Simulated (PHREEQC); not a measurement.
Part of a PHREEQC output (ion-association model, phreeqc.dat) (species under 1e-09 mol/kgw left out):

```
Initial solution 1.

-----------------------------Solution composition------------------------------

	Elements           Molality       Moles

	Na                1.730e-02   1.730e-02
	P                 1.000e-02   1.000e-02

----------------------------Description of solution----------------------------

                                       pH  =   7.413      Charge balance
                                       pe  =   4.000
    Specific Conductance (µS/cm,  35°C)  = 1795
                        Density (g/cm³)  =   0.99525
                               Volume (L)  =   1.00614
                        Activity of water  =   1.000
                 Ionic strength (mol/kgw)  =   2.434e-02
                       Mass of water (kg)  =   1.000e+00
                 Total alkalinity (eq/kg)  =   7.300e-03
                       Temperature (°C)  =  35.00
                  Electrical balance (eq)  =   2.767e-14
 Percent error, 100*(Cat-|An|)/(Cat+|An|)  =   0.00
                               Iterations  =   7
                                  Total H  = 1.110251e+02
                                  Total O  = 5.554622e+01

----------------------------Distribution of species----------------------------

                                               Log       Log       Log    mole V
   Species          Molality    Activity  Molality  Activity     Gamma  cm³/mol

   OH-             6.336e-07   5.410e-07    -6.198    -6.267    -0.069     -3.69
   H+              4.389e-08   3.863e-08    -7.358    -7.413    -0.055      0.00
   H2O             5.551e+01   9.995e-01     1.744    -0.000     0.000     18.12
Na            1.730e-02
   Na+             1.717e-02   1.478e-02    -1.765    -1.830    -0.065     -0.85
   NaHPO4-         1.321e-04   1.141e-04    -3.879    -3.943    -0.063     35.23
P             1.000e-02
   HPO4-2          7.167e-03   3.960e-03    -2.145    -2.402    -0.258      6.82
   H2PO4-          2.701e-03   2.334e-03    -2.569    -2.632    -0.063     33.12
   NaHPO4-         1.321e-04   1.141e-04    -3.879    -3.943    -0.063     35.23
   PO4-3           2.255e-07   5.606e-08    -6.647    -7.251    -0.604    -23.09
   H3PO4           1.482e-08   1.490e-08    -7.829    -7.827     0.002     47.88

------------------------------Saturation indices-------------------------------

  Phase               SI** log IAP   log K(308 K,   1 atm)

  H2(g)           -22.90    -26.02   -3.12  H2
  H2O(g)           -1.26     -0.00    1.26  H2O
  O2(g)           -34.26    -37.22   -2.96  O2

**For a gas, SI = log10(fugacity). Fugacity = pressure * phi / 1 atm.
  For ideal gases, phi = 1.
```

**Question.** What share of the P does its main species hold, and what mean charge does dissolved P carry?

**Answer.** HPO4-2 holds 72 % of the P; over all its species the charge per P is -1.72.

Precipitation was switched off in this run. Complexes and solids missing from the database can't appear. Rows of some solids may be left out of the saturation table. The pe isn't typed and stays at its default of 4, so the indices of metals, sulfur and redox gases mean little. Solids whose constants lack an enthalpy keep their 25 °C log K in the table.
